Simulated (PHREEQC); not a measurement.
Part of a PHREEQC output (Pitzer model, pitzer.dat) (species under 1e-09 mol/kgw left out):

```
Initial solution 1.

-----------------------------Solution composition------------------------------

	Elements           Molality       Moles

	Cl                3.100e-03   3.100e-03
	K                 5.800e-03   5.800e-03
	Na                7.510e-02   7.510e-02
	S(6)              7.200e-02   7.200e-02

----------------------------Description of solution----------------------------

                                       pH  =   1.593      Charge balance
                                       pe  =   4.000
    Specific Conductance (µS/cm,  20°C)  = 16995
                        Density (g/cm³)  =   1.00533
                               Volume (L)  =   1.00369
                        Activity of water  =   0.997
                 Ionic strength (mol/kgw)  =   1.577e-01
                       Mass of water (kg)  =   1.000e+00
                 Total alkalinity (eq/kg)  =  -6.620e-02
                       Temperature (°C)  =  20.00
                  Electrical balance (eq)  =  -7.654e-11
 Percent error, 100*(Cat-|An|)/(Cat+|An|)  =  -0.00
                               Iterations  =  15
                         Gamma iterations  =   3
                      Osmotic coefficient  =   0.85337
                         Density of water  =   0.99820
                                  Total H  = 1.110786e+02
                                  Total O  = 5.579422e+01

----------------------------Distribution of species----------------------------

                                                    MacInnes  MacInnes
                                MacInnes       Log       Log       Log    mole V
   Species          Molality    Activity  Molality  Activity     Gamma  cm³/mol

   H+              3.552e-02   2.550e-02    -1.450    -1.593    -0.144      0.00
   H2O             5.551e+01   9.971e-01     1.744    -0.001     0.000     18.05
Cl            3.100e-03
   Cl-             3.100e-03   2.279e-03    -2.509    -2.642    -0.134     18.23
K             5.800e-03
   K+              5.800e-03   4.163e-03    -2.237    -2.381    -0.144      9.13
Na            7.510e-02
   Na+             7.510e-02   5.529e-02    -1.124    -1.257    -0.133     -1.26
S(6)          7.200e-02
   SO4-2           4.132e-02   1.085e-02    -1.384    -1.965    -0.581     15.60
   HSO4-           3.068e-02   2.296e-02    -1.513    -1.639    -0.126     40.23

------------------------------Saturation indices-------------------------------

  Phase               SI** log IAP   log K(293 K,   1 atm)

  Arcanite         -4.78     -6.73   -1.95  K2SO4
  Glaserite        -8.45    -12.33   -3.88  NaK3(SO4)2
  H2O(g)           -1.63     -0.00    1.63  H2O
  Halite           -5.47     -3.90    1.57  NaCl
  Mirabilite       -3.03     -4.49   -1.46  Na2SO4:10H2O
  Misenite        -31.55    -42.36  -10.81  K8H6(SO4)7
  Sylvite          -5.87     -5.02    0.84  KCl
  Thenardite       -4.20     -4.48   -0.28  Na2SO4

**For a gas, SI = log10(fugacity). Fugacity = pressure * phi / 1 atm.
  For ideal gases, phi = 1.
```

Problem. What share of the S does its main species hold, and what mean charge does dissolved S carry?

Solution. SO4-2 holds 57 % of the S; over all its species the charge per S is -1.57.

This is a speciation only: nothing precipitates in the calculation. Rows of some solids may be left out of the saturation table. The pe isn't typed and stays at its default of 4, so the indices of metals, sulfur and redox gases mean little.
